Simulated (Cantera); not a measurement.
A perfectly stirred reactor is fed with C₂H₄ : O₂ : N₂ = 0.0048 : 0.055 : 1 (molar parts), equivalence ratio 0.26, at 6600 Torr; it is held at 1425 K, and followed from long to short residence time.

Model: GRI-Mech 3.0 (53 species, 325 reactions), integrated in Cantera. GRI-Mech 3.0 was tuned for natural gas; its chemistry of ethylene as a main component is partial and can be far from experiment.

Problem. Predict: x(C₂H₄) at τ = 14.0 s; x(O₂) at τ = 14.0 s; x(CH₂CO) at τ = 14.0 s; x(H) at τ = 14.0 s; x(C₂H₄) at τ = 0.320 s; x(O₂) at τ = 0.320 s; x(CH₂CO) at τ = 0.320 s; x(H) at τ = 0.320 s.

Solution. x(C₂H₄) at τ = 14.0 s: 1.75e-7
x(O₂) at τ = 14.0 s: 0.0383
x(CH₂CO) at τ = 14.0 s: 7.85e-8
x(H) at τ = 14.0 s: 1.42e-9
x(C₂H₄) at τ = 0.320 s: 2.44e-6
x(O₂) at τ = 0.320 s: 0.0383
x(CH₂CO) at τ = 0.320 s: 1.26e-6
x(H) at τ = 0.320 s: 3.83e-8
